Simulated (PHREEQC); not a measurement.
Part of a PHREEQC output (ion-association model, wateq4f.dat) (species under 1e-09 mol/kgw left out):

```
Initial solution 1.

-----------------------------Solution composition------------------------------

	Elements           Molality       Moles

	Cl                1.060e-01   1.060e-01
	Na                8.800e-04   8.800e-04
	Ni                5.300e-02   5.300e-02
	S(6)              4.940e-04   4.940e-04

----------------------------Description of solution----------------------------

                                       pH  =   4.062      Charge balance
                                       pe  =   4.000
                        Activity of water  =   0.997
                 Ionic strength (mol/kgw)  =   1.494e-01
                       Mass of water (kg)  =   1.000e+00
                 Total alkalinity (eq/kg)  =  -1.080e-04
                       Temperature (°C)  =  25.00
                  Electrical balance (eq)  =   3.593e-12
 Percent error, 100*(Cat-|An|)/(Cat+|An|)  =   0.00
                               Iterations  =   8
                                  Total H  = 1.110125e+02
                                  Total O  = 5.550819e+01

----------------------------Distribution of species----------------------------

                                               Log       Log       Log    mole V
   Species          Molality    Activity  Molality  Activity     Gamma  cm³/mol

   H+              1.071e-04   8.667e-05    -3.970    -4.062    -0.092      0.00
   H2O             5.551e+01   9.974e-01     1.744    -0.001     0.000     18.07
Cl            1.060e-01
   Cl-             1.006e-01   7.382e-02    -0.998    -1.132    -0.134     (0)
   NiCl+           3.910e-03   2.970e-03    -2.408    -2.527    -0.119     (0)
   NiCl2           7.692e-04   7.961e-04    -3.114    -3.099     0.015     (0)
Na            8.800e-04
   Na+             8.796e-04   6.680e-04    -3.056    -3.175    -0.120     (0)
   NaSO4-          3.542e-07   2.706e-07    -6.451    -6.568    -0.117     (0)
Ni            5.300e-02
   Ni+2            4.808e-02   1.602e-02    -1.318    -1.795    -0.477     (0)
   NiCl+           3.910e-03   2.970e-03    -2.408    -2.527    -0.119     (0)
   NiCl2           7.692e-04   7.961e-04    -3.114    -3.099     0.015     (0)
   NiSO4           2.439e-04   2.525e-04    -3.613    -3.598     0.015     (0)
   NiOH+           3.349e-08   2.545e-08    -7.475    -7.594    -0.119     (0)
   Ni(SO4)2-2      3.289e-09   1.096e-09    -8.483    -8.960    -0.477     (0)
S(6)          4.940e-04
   SO4-2           2.488e-04   8.083e-05    -3.604    -4.092    -0.488     (0)
   NiSO4           2.439e-04   2.525e-04    -3.613    -3.598     0.015     (0)
   HSO4-           9.092e-07   6.811e-07    -6.041    -6.167    -0.125     (0)
   NaSO4-          3.542e-07   2.706e-07    -6.451    -6.568    -0.117     (0)
   Ni(SO4)2-2      3.289e-09   1.096e-09    -8.483    -8.960    -0.477     (0)

------------------------------Saturation indices-------------------------------

  Phase               SI** log IAP   log K(298 K,   1 atm)

  Bunsenite        -6.12      6.33   12.45  NiO
  H2(g)           -16.12    -19.27   -3.15  H2
  H2O(g)           -1.51     -0.00    1.51  H2O
  Halite           -5.89     -4.31    1.58  NaCl
  Mirabilite       -9.34    -10.45   -1.11  Na2SO4:10H2O
  Morenosite       -3.54     -5.90   -2.36  NiSO4:7H2O
  Ni(OH)2          -4.47      6.33   10.80  Ni(OH)2
  Ni4(OH)6SO4     -18.91     13.09   32.00  Ni4(OH)6SO4
  O2(g)           -50.94    -53.83   -2.89  O2
  Retgersite       -3.85     -5.89   -2.04  NiSO4:6H2O
  Thenardite      -10.26    -10.44   -0.18  Na2SO4

**For a gas, SI = log10(fugacity). Fugacity = pressure * phi / 1 atm.
  For ideal gases, phi = 1.
```

What share of the S does its main species hold, and what mean charge does dissolved S carry?

SO4-2 holds 50 % of the S; over all its species the charge per S is -1.01.

Precipitation was switched off in this run. Rows of some solids may be left out of the saturation table. The pe isn't typed and stays at its default of 4, so the indices of metals, sulfur and redox gases mean little.
